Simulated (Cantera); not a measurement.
## Adiabatic ignition

An adiabatic, constant-volume homogeneous reactor starts with C2H4 : O2 : N2 = 1 : 1.3 : 4.9 (molar parts), at 1500 K and 100000 Pa.

Model: GRI-Mech 3.0 (53 species, 325 reactions), integrated in Cantera. GRI-Mech 3.0 was tuned for natural gas; its chemistry of ethylene as a main component is partial and can be far from experiment. Above 3000 K some thermodynamic fits are extrapolated.

```json
[
 {"t (s)": "2.00e-6", "T (K)": "1500", "P (bar)": "1.000", "x C2H4": "0.139", "x O2": "0.181", "x C2H6": "<1e-12", "x CH3": "9.58e-9", "x HO2": "1.34e-8", "x HCN": "<1e-12", "x C2H": "<1e-12"},
 {"t (s)": "8.29e-6", "T (K)": "1500", "P (bar)": "1.000", "x C2H4": "0.139", "x O2": "0.181", "x C2H6": "1.14e-11", "x CH3": "8.83e-7", "x HO2": "1.27e-6", "x HCN": "<1e-12", "x C2H": "<1e-12"},
 {"t (s)": "3.44e-5", "T (K)": "3063", "P (bar)": "2.50", "x C2H4": "1.22e-5", "x O2": "2.95e-5", "x C2H6": "5.43e-8", "x CH3": "0.00112", "x HO2": "4.25e-8", "x HCN": "0.000779", "x C2H": "0.000133"},
 {"t (s)": "0.000143", "T (K)": "2935", "P (bar)": "2.46", "x C2H4": "<1e-12", "x O2": "5.01e-5", "x C2H6": "<1e-12", "x CH3": "3.25e-10", "x HO2": "6.35e-8", "x HCN": "2.93e-6", "x C2H": "<1e-12"},
 {"t (s)": "0.000591", "T (K)": "2924", "P (bar)": "2.45", "x C2H4": "<1e-12", "x O2": "5.73e-5", "x C2H6": "<1e-12", "x CH3": "2.17e-10", "x HO2": "7.03e-8", "x HCN": "9.56e-7", "x C2H": "<1e-12"},
 {"t (s)": "0.00245", "T (K)": "2925", "P (bar)": "2.45", "x C2H4": "<1e-12", "x O2": "5.75e-5", "x C2H6": "<1e-12", "x CH3": "2.15e-10", "x HO2": "7.05e-8", "x HCN": "8.93e-7", "x C2H": "<1e-12"},
 {"t (s)": "0.0102", "T (K)": "2925", "P (bar)": "2.45", "x C2H4": "<1e-12", "x O2": "5.75e-5", "x C2H6": "<1e-12", "x CH3": "2.15e-10", "x HO2": "7.05e-8", "x HCN": "8.93e-7", "x C2H": "<1e-12"},
 {"t (s)": "0.0421", "T (K)": "2925", "P (bar)": "2.45", "x C2H4": "<1e-12", "x O2": "5.75e-5", "x C2H6": "<1e-12", "x CH3": "2.15e-10", "x HO2": "7.05e-8", "x HCN": "8.93e-7", "x C2H": "<1e-12"},
 {"t (s)": "0.175", "T (K)": "2925", "P (bar)": "2.45", "x C2H4": "<1e-12", "x O2": "5.75e-5", "x C2H6": "<1e-12", "x CH3": "2.15e-10", "x HO2": "7.05e-8", "x HCN": "8.93e-7", "x C2H": "<1e-12"},
 {"t (s)": "0.724", "T (K)": "2925", "P (bar)": "2.45", "x C2H4": "<1e-12", "x O2": "5.75e-5", "x C2H6": "<1e-12", "x CH3": "2.15e-10", "x HO2": "7.05e-8", "x HCN": "8.93e-7", "x C2H": "<1e-12"},
 {"t (s)": "3.00", "T (K)": "2925", "P (bar)": "2.45", "x C2H4": "<1e-12", "x O2": "5.75e-5", "x C2H6": "<1e-12", "x CH3": "2.15e-10", "x HO2": "7.05e-8", "x HCN": "8.93e-7", "x C2H": "<1e-12"}
]
```
x: mole fraction; the columns are a selection and need not sum to one.

The time of steepest temperature rise is 27.7 µs and the temperature at 3.00 s comes out as 2925 K. The equilibrium temperature is 2925 K, the x(C2H4) at 3.00 s comes out as <1e-12 (gas-phase equilibrium <1e-12) and the x(O2) at 3.00 s comes out as 5.75e-5 (gas-phase equilibrium 5.75e-5). The x(C2H6) at 3.00 s comes out as <1e-12 (gas-phase equilibrium <1e-12).
